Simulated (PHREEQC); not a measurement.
Part of a PHREEQC output (Pitzer model, pitzer.dat) (species under 1e-09 mol/kgw left out):

```
Initial solution 1.

-----------------------------Solution composition------------------------------

	Elements           Molality       Moles

	Ca                7.440e-04   7.440e-04
	Cl                7.200e-02   7.200e-02
	K                 1.660e-03   1.660e-03
	Mg                2.820e-03   2.820e-03
	Na                1.010e-01   1.010e-01
	S(6)              3.710e-02   3.710e-02

----------------------------Description of solution----------------------------

                                       pH  =   3.200
                                       pe  =   4.000
    Specific Conductance (µS/cm,  25°C)  = 12802
                        Density (g/cm³)  =   1.00382
                               Volume (L)  =   1.00476
                        Activity of water  =   0.997
                 Ionic strength (mol/kgw)  =   1.680e-01
                       Mass of water (kg)  =   1.000e+00
                 Total alkalinity (eq/kg)  =  -1.632e-03
                       Temperature (°C)  =  25.00
                  Electrical balance (eq)  =  -3.478e-02
 Percent error, 100*(Cat-|An|)/(Cat+|An|)  = -13.58
                               Iterations  =   9
                         Gamma iterations  =   3
                      Osmotic coefficient  =   0.86276
                         Density of water  =   0.99704
                                  Total H  = 1.110141e+02
                                  Total O  = 5.565462e+01

----------------------------Distribution of species----------------------------

                                                    MacInnes  MacInnes
                                MacInnes       Log       Log       Log    mole V
   Species          Molality    Activity  Molality  Activity     Gamma  cm³/mol

   H+              8.758e-04   6.310e-04    -3.058    -3.200    -0.142      0.00
   H2O             5.551e+01   9.966e-01     1.744    -0.001     0.000     18.07
Ca            7.440e-04
   Ca+2            7.440e-04   1.572e-04    -3.128    -3.803    -0.675    -17.27
Cl            7.200e-02
   Cl-             7.200e-02   5.255e-02    -1.143    -1.279    -0.137     18.42
K             1.660e-03
   K+              1.660e-03   1.191e-03    -2.780    -2.924    -0.144      9.31
Mg            2.820e-03
   Mg+2            2.820e-03   7.117e-04    -2.550    -3.148    -0.598    -20.98
Na            1.010e-01
   Na+             1.010e-01   7.399e-02    -0.996    -1.131    -0.135     -0.98
S(6)          3.710e-02
   SO4-2           3.634e-02   9.250e-03    -1.440    -2.034    -0.594     16.30
   HSO4-           7.564e-04   5.560e-04    -3.121    -3.255    -0.134     40.62

------------------------------Saturation indices-------------------------------

  Phase               SI** log IAP   log K(298 K,   1 atm)

  Arcanite         -6.00     -7.88   -1.88  K2SO4
  Bischofite      -10.31     -5.72    4.59  MgCl2:6H2O
  Brucite         -13.86    -24.74  -10.88  Mg(OH)2
  Carnallite      -14.34     -9.92    4.42  KMgCl3:6H2O
  Epsomite         -3.34     -5.19   -1.85  MgSO4:7H2O
  Glaserite       -10.17    -13.97   -3.80  NaK3(SO4)2
  Glauberite       -4.78    -10.13   -5.35  Na2Ca(SO4)2
  Goergeyite       -7.70    -37.07  -29.37  K2Ca5(SO4)6H2O
  Gypsum           -1.24     -5.84   -4.60  CaSO4:2H2O
  H2O(g)           -1.50     -0.00    1.50  H2O
  Halite           -3.99     -2.41    1.58  NaCl
  Hexahydrite      -3.62     -5.19   -1.57  MgSO4:6H2O
  Kainite          -9.20     -9.39   -0.19  KMgClSO4:3H2O
  Kieserite        -4.92     -5.18   -0.27  MgSO4:H2O
  Leonhardite      -4.30     -5.19   -0.89  MgSO4:4H2O
  Leonite          -9.09    -13.07   -3.98  K2Mg(SO4)2:4H2O
  MgCl2_2H2O      -20.27     -5.71   14.56  MgCl2:2H2O
  MgCl2_4H2O      -12.69     -5.71    6.98  MgCl2:4H2O
  Mirabilite       -3.07     -4.31   -1.24  Na2SO4:10H2O
  Misenite        -46.02    -56.83  -10.81  K8H6(SO4)7
  Pentahydrite     -3.90     -5.19   -1.28  MgSO4:5H2O
  Polyhalite      -11.00    -24.74  -13.74  K2MgCa2(SO4)4:2H2O
  Portlandite     -20.21    -25.40   -5.19  Ca(OH)2
  Schoenite        -8.74    -13.07   -4.33  K2Mg(SO4)2:6H2O
  Sylvite          -5.10     -4.20    0.90  KCl
  Syngenite        -7.29    -13.72   -6.43  K2Ca(SO4)2:H2O
  Thenardite       -4.00     -4.30   -0.30  Na2SO4

**For a gas, SI = log10(fugacity). Fugacity = pressure * phi / 1 atm.
  For ideal gases, phi = 1.
```

Task: What share of the S does its main species hold, and what mean charge does dissolved S carry?

Result: SO4-2 holds 98 % of the S; over all its species the charge per S is -1.98.

Precipitation was switched off in this run. Rows of some solids may be left out of the saturation table. The pe isn't typed and stays at its default of 4, so the indices of metals, sulfur and redox gases mean little.
